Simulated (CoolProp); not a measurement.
Vapour-liquid equilibrium of R134a (1) + CF3OCH3 (HFE-143m) (2) at 314 K; x and y are mole fractions of (1).

Computed with CoolProp (multi-fluid Helmholtz-energy mixture model, Tillner-Roth 1994 and Akasaka 2012; pair parameters Bell 2016).

**Question.** Give the bubble pressure and the first vapour's composition at x = 0.25, 0.35, 0.65. Is there an azeotrope?

**Answer.** x = 0.25: 938.4 kPa, y = 0.277; x = 0.35: 955.2 kPa, y = 0.380; x = 0.65: 999.1 kPa, y = 0.673. No azeotrope shows between x = 0.05 and 0.95.

Pair parameters are fitted to limited data, so mixtures are less certain than the pure fluids.
